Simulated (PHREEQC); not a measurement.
Part of a PHREEQC output (ion-association model, wateq4f.dat) (species under 1e-09 mol/kgw left out):

```
Initial solution 1.

-----------------------------Solution composition------------------------------

	Elements           Molality       Moles

	Cl                1.760e-02   1.760e-02
	F                 7.000e-05   7.000e-05
	Na                5.000e-03   5.000e-03
	Pb                8.800e-03   8.800e-03
	S(6)              2.500e-03   2.500e-03

----------------------------Description of solution----------------------------

                                       pH  =   4.257      Charge balance
                                       pe  =   4.000
                        Activity of water  =   0.999
                 Ionic strength (mol/kgw)  =   2.517e-02
                       Mass of water (kg)  =   1.000e+00
                 Total alkalinity (eq/kg)  =  -7.000e-05
                       Temperature (°C)  =  25.00
                  Electrical balance (eq)  =  -4.337e-19
 Percent error, 100*(Cat-|An|)/(Cat+|An|)  =  -0.00
                               Iterations  =   9
                                  Total H  = 1.110125e+02
                                  Total O  = 5.551622e+01

----------------------------Distribution of species----------------------------

                                               Log       Log       Log    mole V
   Species          Molality    Activity  Molality  Activity     Gamma  cm³/mol

   H+              6.281e-05   5.533e-05    -4.202    -4.257    -0.055      0.00
   H2O             5.551e+01   9.995e-01     1.744    -0.000     0.000     18.07
Cl            1.760e-02
   Cl-             1.563e-02   1.336e-02    -1.806    -1.874    -0.068     (0)
   PbCl+           1.904e-03   1.636e-03    -2.720    -2.786    -0.066     (0)
   PbCl2           3.444e-05   3.464e-05    -4.463    -4.460     0.003     (0)
   PbCl3-          4.278e-07   3.675e-07    -6.369    -6.435    -0.066     (0)
   PbCl4-2         4.315e-09   2.350e-09    -8.365    -8.629    -0.264     (0)
F             7.000e-05
   F-              6.211e-05   5.305e-05    -4.207    -4.275    -0.068     (0)
   HF              4.377e-06   4.402e-06    -5.359    -5.356     0.003     (0)
   PbF+            3.378e-06   2.902e-06    -5.471    -5.537    -0.066     (0)
   NaF             1.302e-07   1.309e-07    -6.885    -6.883     0.003     (0)
   PbF2            3.125e-09   3.143e-09    -8.505    -8.503     0.003     (0)
   HF2-            1.049e-09   8.961e-10    -8.979    -9.048    -0.068     (0)
Na            5.000e-03
   Na+             4.983e-03   4.289e-03    -2.303    -2.368    -0.065     (0)
   NaSO4-          1.734e-05   1.499e-05    -4.761    -4.824    -0.063     (0)
   NaF             1.302e-07   1.309e-07    -6.885    -6.883     0.003     (0)
Pb            8.800e-03
   Pb+2            5.648e-03   3.076e-03    -2.248    -2.512    -0.264     (0)
   PbCl+           1.904e-03   1.636e-03    -2.720    -2.786    -0.066     (0)
   PbSO4           1.199e-03   1.206e-03    -2.921    -2.919     0.003     (0)
   PbCl2           3.444e-05   3.464e-05    -4.463    -4.460     0.003     (0)
   Pb(SO4)2-2      8.109e-06   4.416e-06    -5.091    -5.355    -0.264     (0)
   PbF+            3.378e-06   2.902e-06    -5.471    -5.537    -0.066     (0)
   PbOH+           1.261e-06   1.083e-06    -5.899    -5.965    -0.066     (0)
   PbCl3-          4.278e-07   3.675e-07    -6.369    -6.435    -0.066     (0)
   Pb2OH+3         2.928e-07   7.460e-08    -6.533    -7.127    -0.594     (0)
   PbCl4-2         4.315e-09   2.350e-09    -8.365    -8.629    -0.264     (0)
   PbF2            3.125e-09   3.143e-09    -8.505    -8.503     0.003     (0)
S(6)          2.500e-03
   SO4-2           1.263e-03   6.975e-04    -2.899    -3.156    -0.258     (0)
   PbSO4           1.199e-03   1.206e-03    -2.921    -2.919     0.003     (0)
   NaSO4-          1.734e-05   1.499e-05    -4.761    -4.824    -0.063     (0)
   Pb(SO4)2-2      8.109e-06   4.416e-06    -5.091    -5.355    -0.264     (0)
   HSO4-           4.363e-06   3.752e-06    -5.360    -5.426    -0.066     (0)

------------------------------Saturation indices-------------------------------

  Phase               SI** log IAP   log K(298 K,   1 atm)

  Anglesite         2.12     -5.67   -7.79  PbSO4
  Cotunnite        -1.49     -6.26   -4.77  PbCl2
  H2(g)           -16.51    -19.66   -3.15  H2
  H2O(g)           -1.51     -0.00    1.51  H2O
  Halite           -5.82     -4.24    1.58  NaCl
  Larnakite         0.61      0.33   -0.28  PbO:PbSO4
  Litharge         -6.72      6.00   12.72  PbO
  Massicot         -6.91      6.00   12.91  PbO
  Matlockite        0.77     -8.66   -9.43  PbClF
  Minium          -39.17     34.52   73.69  Pb3O4
  Mirabilite       -6.78     -7.89   -1.11  Na2SO4:10H2O
  O2(g)           -50.16    -53.05   -2.89  O2
  Pb(OH)2          -2.15      6.00    8.15  Pb(OH)2
  Pb2O(OH)2       -14.20     12.00   26.20  PbO:Pb(OH)2
  Pb2O3           -32.52     28.52   61.04  Pb2O3
  Pb3O2SO4         -4.06      6.34   10.40  PbSO4:2PbO
  Pb4(OH)6SO4      -8.76     12.34   21.10  Pb4(OH)6SO4
  Pb4O3SO4         -9.76     12.34   22.10  PbSO4:3PbO
  PbF2             -3.62    -11.06   -7.44  PbF2
  PbMetal         -14.78    -10.51    4.27  Pb
  PbO:0.3H2O       -6.98      6.00   12.98  PbO:0.33H2O
  Plattnerite     -26.78     22.52   49.30  PbO2
  Thenardite       -7.71     -7.89   -0.18  Na2SO4

**For a gas, SI = log10(fugacity). Fugacity = pressure * phi / 1 atm.
  For ideal gases, phi = 1.
```

Q: What share of the F does its main species hold, and what mean charge does dissolved F carry?

A: F- holds 89 % of the F; over all its species the charge per F is -0.84.

No solid was allowed to form. The solution is supersaturated, for example in Anglesite, Matlockite, so a real one may precipitate; this is no full list. Complexes and solids missing from the database can't appear. Rows of some solids may be left out of the saturation table. The pe isn't typed and stays at its default of 4, so the indices of metals, sulfur and redox gases mean little.
